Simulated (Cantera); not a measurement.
A perfectly stirred reactor is fed with 5.65 % C2H6, 19.8 % O2, 74.6 % N2, equivalence ratio 1.0, at 4.60 bar; it is adiabatic with a 575 K inlet, and is followed from long to short residence time, starting on the burning branch (τ in s: 0.2, 0.062, 0.019, 0.006, 0.0019, 0.00058, 0.00018, 5.6e-05, 1.7e-05).

Detailed kinetics in Cantera: GRI-Mech 3.0 (53 species, 325 reactions).

Q: Predict: blow-out, bracketed by the residence times tried; x(C2H6) at τ = 0.200 s; x(O2) at τ = 0.200 s; x(H2O) at τ = 0.200 s; x(HO2) at τ = 0.200 s; x(CH3) at τ = 0.200 s; x(C2H6) at τ = 1.90 ms; x(O2) at τ = 1.90 ms; x(H2O) at τ = 1.90 ms; x(HO2) at τ = 1.90 ms; x(CH3) at τ = 1.90 ms.

A: 
- blow-out, bracketed by the residence times tried = burning at 17.0 µs, the shortest tried
- x(C2H6) at τ = 0.200 s = 1.81e-8
- x(O2) at τ = 0.200 s = 0.00642
- x(H2O) at τ = 0.200 s = 0.157
- x(HO2) at τ = 0.200 s = 1.61e-6
- x(CH3) at τ = 0.200 s = 1.67e-7
- x(C2H6) at τ = 1.90 ms = 1.81e-6
- x(O2) at τ = 1.90 ms = 0.0103
- x(H2O) at τ = 1.90 ms = 0.153
- x(HO2) at τ = 1.90 ms = 3.15e-6
- x(CH3) at τ = 1.90 ms = 9.17e-6
